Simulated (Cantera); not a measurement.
What does this Cantera script print?

```python
import numpy as np
import cantera as ct

gas_names = """
    N NO NO2 NO3 N2 N2O O O2 O3 Si SiN SiO SiO2 Si2 Si2N Si3
""".split()
cond_names = """
    Si(cr) Si(L) SiO2(Lqz) SiO2(hqz) SiO2(L) Si2N2O(s) Si3N4(a)
""".split()


# ... load() reads the species with a 1 bar reference pressure and builds the phases ...
atoms = {
    'Si': {'Si': 1},
    'O2': {'O': 2},
    'N2': {'N': 2},
}
top_T = {'Si2N2O(s)': 2100, 'Si3N4(a)': 2400}  # K; cautious upper limits of use, not melting points


# ... equilibrate(T, P, feed) seeds the gas with the atoms and calls Mixture.equilibrate('TP', solver="vcs", rtol=1e-11, max_steps=5000) ...
results = []
P = 1333.22  # Pa
for T in [1248, 1298, 1348, 1398, 1448, 1498, 1548, 1598, 1648, 1698, 1748]:
    for m in [0.0043, 0.0082, 0.016, 0.03, 0.057, 0.11, 0.21, 0.4, 0.76]:
        feed = {'Si': 1, 'O2': m, 'N2': 180}  # mol
        mix = equilibrate(T, P, feed)
        results.append((T, P, feed, dict(zip(mix.species_names, mix.species_moles))))

for T, P, feed, n in results:
    print(f"{T:7g} {feed['O2']:10.4g}  " + (" + ".join(c for c in cond_names if n.get(c, 0) > 1e-12) or "gas only"))
```

Result:

```
   1248     0.0043  Si2N2O(s) + Si3N4(a)
   1248     0.0082  Si2N2O(s) + Si3N4(a)
   1248      0.016  Si2N2O(s) + Si3N4(a)
   1248       0.03  Si2N2O(s) + Si3N4(a)
   1248      0.057  Si2N2O(s) + Si3N4(a)
   1248       0.11  Si2N2O(s) + Si3N4(a)
   1248       0.21  Si2N2O(s) + Si3N4(a)
   1248        0.4  SiO2(hqz) + Si2N2O(s)
   1248       0.76  SiO2(hqz) + Si2N2O(s)
   1298     0.0043  Si2N2O(s) + Si3N4(a)
   1298     0.0082  Si2N2O(s) + Si3N4(a)
   1298      0.016  Si2N2O(s) + Si3N4(a)
   1298       0.03  Si2N2O(s) + Si3N4(a)
   1298      0.057  Si2N2O(s) + Si3N4(a)
   1298       0.11  Si2N2O(s) + Si3N4(a)
   1298       0.21  Si2N2O(s) + Si3N4(a)
   1298        0.4  SiO2(hqz) + Si2N2O(s)
   1298       0.76  SiO2(hqz) + Si2N2O(s)
   1348     0.0043  Si2N2O(s) + Si3N4(a)
   1348     0.0082  Si2N2O(s) + Si3N4(a)
   1348      0.016  Si2N2O(s) + Si3N4(a)
   1348       0.03  Si2N2O(s) + Si3N4(a)
   1348      0.057  Si2N2O(s) + Si3N4(a)
   1348       0.11  Si2N2O(s) + Si3N4(a)
   1348       0.21  Si2N2O(s) + Si3N4(a)
   1348        0.4  SiO2(hqz) + Si2N2O(s)
   1348       0.76  SiO2(hqz) + Si2N2O(s)
   1398     0.0043  Si2N2O(s) + Si3N4(a)
   1398     0.0082  Si2N2O(s) + Si3N4(a)
   1398      0.016  Si2N2O(s) + Si3N4(a)
   1398       0.03  Si2N2O(s) + Si3N4(a)
   1398      0.057  Si2N2O(s) + Si3N4(a)
   1398       0.11  Si2N2O(s) + Si3N4(a)
   1398       0.21  Si2N2O(s) + Si3N4(a)
   1398        0.4  SiO2(hqz) + Si2N2O(s)
   1398       0.76  SiO2(hqz) + Si2N2O(s)
   1448     0.0043  Si2N2O(s) + Si3N4(a)
   1448     0.0082  Si2N2O(s) + Si3N4(a)
   1448      0.016  Si2N2O(s) + Si3N4(a)
   1448       0.03  Si2N2O(s) + Si3N4(a)
   1448      0.057  Si2N2O(s) + Si3N4(a)
   1448       0.11  Si2N2O(s) + Si3N4(a)
   1448       0.21  Si2N2O(s) + Si3N4(a)
   1448        0.4  SiO2(hqz) + Si2N2O(s)
   1448       0.76  SiO2(hqz) + Si2N2O(s)
   1498     0.0043  Si2N2O(s) + Si3N4(a)
   1498     0.0082  Si2N2O(s) + Si3N4(a)
   1498      0.016  Si2N2O(s) + Si3N4(a)
   1498       0.03  Si2N2O(s) + Si3N4(a)
   1498      0.057  Si2N2O(s) + Si3N4(a)
   1498       0.11  Si2N2O(s) + Si3N4(a)
   1498       0.21  Si2N2O(s) + Si3N4(a)
   1498        0.4  SiO2(hqz) + Si2N2O(s)
   1498       0.76  SiO2(hqz) + Si2N2O(s)
   1548     0.0043  Si2N2O(s) + Si3N4(a)
   1548     0.0082  Si2N2O(s) + Si3N4(a)
   1548      0.016  Si2N2O(s) + Si3N4(a)
   1548       0.03  Si2N2O(s) + Si3N4(a)
   1548      0.057  Si2N2O(s) + Si3N4(a)
   1548       0.11  Si2N2O(s) + Si3N4(a)
   1548       0.21  Si2N2O(s) + Si3N4(a)
   1548        0.4  SiO2(hqz) + Si2N2O(s)
   1548       0.76  SiO2(hqz) + Si2N2O(s)
   1598     0.0043  Si3N4(a)
   1598     0.0082  Si3N4(a)
   1598      0.016  Si2N2O(s) + Si3N4(a)
   1598       0.03  Si2N2O(s) + Si3N4(a)
   1598      0.057  Si2N2O(s) + Si3N4(a)
   1598       0.11  Si2N2O(s) + Si3N4(a)
   1598       0.21  Si2N2O(s) + Si3N4(a)
   1598        0.4  Si2N2O(s)
   1598       0.76  SiO2(hqz)
   1648     0.0043  Si3N4(a)
   1648     0.0082  Si3N4(a)
   1648      0.016  Si3N4(a)
   1648       0.03  Si3N4(a)
   1648      0.057  Si2N2O(s) + Si3N4(a)
   1648       0.11  Si2N2O(s) + Si3N4(a)
   1648       0.21  Si2N2O(s) + Si3N4(a)
   1648        0.4  Si2N2O(s)
   1648       0.76  SiO2(hqz)
   1698     0.0043  Si3N4(a)
   1698     0.0082  Si3N4(a)
   1698      0.016  Si3N4(a)
   1698       0.03  Si3N4(a)
   1698      0.057  Si3N4(a)
   1698       0.11  Si3N4(a)
   1698       0.21  Si2N2O(s) + Si3N4(a)
   1698        0.4  Si2N2O(s)
   1698       0.76  SiO2(L)
   1748     0.0043  Si3N4(a)
   1748     0.0082  Si3N4(a)
   1748      0.016  Si3N4(a)
   1748       0.03  Si3N4(a)
   1748      0.057  Si3N4(a)
   1748       0.11  Si3N4(a)
   1748       0.21  Si3N4(a)
   1748        0.4  Si3N4(a)
   1748       0.76  SiO2(L)
```

Method: chemical equilibrium by Gibbs-energy minimisation in Cantera with the NASA 1993 tables (ideal gas, pure condensed phases). N2 is the only nitrogen source here; it is nearly inert below about 1500 K, so the nitride shown seldom forms there in practice. Mutual solubility and eutectic melting of coexisting phases are not modelled. The tables hold silica as quartz up to 1696 K and as liquid above; real silica turns to tridymite and cristobalite and melts near 1996 K.
